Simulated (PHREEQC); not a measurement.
Part of a PHREEQC output (ion-association model, phreeqc.dat) (species under 1e-09 mol/kgw left out):

```
Initial solution 1.

-----------------------------Solution composition------------------------------

	Elements           Molality       Moles

	C(4)              8.700e-04   8.700e-04
	Cl                2.230e-01   2.230e-01
	K                 2.300e-02   2.300e-02
	N(-3)             2.000e-01   2.000e-01
	Na                1.740e-03   1.740e-03

----------------------------Description of solution----------------------------

                                       pH  =   7.124      Charge balance
                                       pe  =   4.000
    Specific Conductance (µS/cm,  25°C)  = 26226
                        Density (g/cm³)  =   1.00150
                               Volume (L)  =   1.01098
                        Activity of water  =   0.992
                 Ionic strength (mol/kgw)  =   2.238e-01
                       Mass of water (kg)  =   1.000e+00
                 Total alkalinity (eq/kg)  =   1.740e-03
                       Total CO2 (mol/kg)  =   8.700e-04
                       Temperature (°C)  =  25.00
                  Electrical balance (eq)  =   3.040e-17
 Percent error, 100*(Cat-|An|)/(Cat+|An|)  =   0.00
                               Iterations  =   5
                                  Total H  = 1.118122e+02
                                  Total O  = 5.550873e+01

----------------------------Distribution of species----------------------------

                                               Log       Log       Log    mole V
   Species          Molality    Activity  Molality  Activity     Gamma  cm³/mol

   OH-             1.917e-07   1.337e-07    -6.717    -6.874    -0.156     -3.45
   H+              9.468e-08   7.511e-08    -7.024    -7.124    -0.101      0.00
   H2O             5.551e+01   9.924e-01     1.744    -0.003     0.000     18.07
C(4)          8.700e-04
   HCO3-           7.757e-04   5.735e-04    -3.110    -3.241    -0.131     25.61
   CO2             9.268e-05   9.759e-05    -4.033    -4.011     0.022     34.43
   CO3-2           1.199e-06   3.581e-07    -5.921    -6.446    -0.525     -3.50
   NaHCO3          3.956e-07   4.165e-07    -6.403    -6.380     0.022      1.80
   NaCO3-          1.161e-08   8.612e-09    -7.935    -8.065    -0.130      0.43
Cl            2.230e-01
   Cl-             2.230e-01   1.577e-01    -0.652    -0.802    -0.150     18.48
K             2.300e-02
   K+              2.300e-02   1.617e-02    -1.638    -1.791    -0.153      9.36
N(-3)         2.000e-01
   NH4+            1.990e-01   1.334e-01    -0.701    -0.875    -0.174     18.26
   NH3             9.614e-04   1.012e-03    -3.017    -2.995     0.022     24.42
Na            1.740e-03
   Na+             1.740e-03   1.292e-03    -2.760    -2.889    -0.129     -0.90
   NaHCO3          3.956e-07   4.165e-07    -6.403    -6.380     0.022      1.80
   NaCO3-          1.161e-08   8.612e-09    -7.935    -8.065    -0.130      0.43

------------------------------Saturation indices-------------------------------

  Phase               SI** log IAP   log K(298 K,   1 atm)

  CO2(g)           -2.54     -4.01   -1.47  CO2
  H2(g)           -22.30    -25.40   -3.10  H2
  H2O(g)           -1.51     -0.00    1.50  H2O
  Halite           -5.26     -3.69    1.57  NaCl
  NH3(g)           -4.79     -2.99    1.80  NH3
  O2(g)           -38.70    -41.59   -2.89  O2
  Sylvite          -3.49     -2.59    0.90  KCl

**For a gas, SI = log10(fugacity). Fugacity = pressure * phi / 1 atm.
  For ideal gases, phi = 1.
```

Problem. What share of the C does its main species hold, and what mean charge does dissolved C carry?

Solution. HCO3- holds 89 % of the C; over all its species the charge per C is -0.89.

No solid was allowed to form. Rows of some solids may be left out of the saturation table. The pe isn't typed and stays at its default of 4, so the indices of metals, sulfur and redox gases mean little.
